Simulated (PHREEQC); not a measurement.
PHREEQC input (ion-association model, phreeqc.dat):

```
SOLUTION_MASTER_SPECIES
  Tma  Tma+  0  Tma  74.145  # tetramethylammonium, taken as a free cation
SOLUTION_SPECIES
  Tma+ = Tma+
    -log_k 0
    -gamma 4.0 0
SOLUTION 1
  temp 25
  units mol/kgw
  pH 7 charge
  P 0.011
  Tma 0.0002
  C(4) 1 CO2(g) -3.4
END
```

Output (species under 1e-08 mol/kgw left out):

```
Initial solution 1.

-----------------------------Solution composition------------------------------

	Elements           Molality       Moles

	C(4)              1.353e-05   1.353e-05  Equilibrium with CO2(g)
	P                 1.100e-02   1.100e-02
	Tma               2.000e-04   2.000e-04

----------------------------Description of solution----------------------------

                                       pH  =   2.251      Charge balance
                                       pe  =   4.000
    Specific Conductance (µS/cm,  25°C)  = 2184
                        Density (g/cm³)  =   0.99770
                               Volume (L)  =   1.00340
                        Activity of water  =   1.000
                 Ionic strength (mol/kgw)  =   6.249e-03
                       Mass of water (kg)  =   1.000e+00
                 Total alkalinity (eq/kg)  =  -1.080e-02
                       Total CO2 (mol/kg)  =   1.353e-05
                       Temperature (°C)  =  25.00
                  Electrical balance (eq)  =   3.665e-16
 Percent error, 100*(Cat-|An|)/(Cat+|An|)  =   0.00
                               Iterations  =  20
                                  Total H  = 1.110452e+02
                                  Total O  = 5.555024e+01

----------------------------Distribution of species----------------------------

                                               Log       Log       Log    mole V
   Species          Molality    Activity  Molality  Activity     Gamma  cm³/mol

   H+              6.049e-03   5.610e-03    -2.218    -2.251    -0.033      0.00
   H2O             5.551e+01   9.997e-01     1.744    -0.000     0.000     18.07
C(4)          1.353e-05
   CO2             1.353e-05   1.355e-05    -4.869    -4.868     0.001     34.43
P             1.100e-02
   H2PO4-          6.249e-03   5.760e-03    -2.204    -2.240    -0.035     33.26
   H3PO4           4.751e-03   4.758e-03    -2.323    -2.323     0.001     47.41
   HPO4-2          8.855e-08   6.374e-08    -7.053    -7.196    -0.143      6.89
Tma           2.000e-04
   Tma+            2.000e-04   1.839e-04    -3.699    -3.735    -0.037     (0)

------------------------------Saturation indices-------------------------------

  Phase               SI** log IAP   log K(298 K,   1 atm)

  CO2(g)           -3.40     -4.87   -1.47  CO2	 Pressure   0.0 atm, phi 1.000
  H2(g)           -12.55    -15.65   -3.10  H2
  H2O(g)           -1.50     -0.00    1.50  H2O
  O2(g)           -58.18    -61.08   -2.89  O2

**For a gas, SI = log10(fugacity). Fugacity = pressure * phi / 1 atm.
  For ideal gases, phi = 1.
```

Precipitation was switched off in this run. Species that the database lacks are ignored. (CH3)4N+ isn't in the database: it is added as a free cation with an ion size of 4 Å. Rows of some solids may be left out of the saturation table. The pe isn't typed and stays at its default of 4, so the indices of metals, sulfur and redox gases mean little.
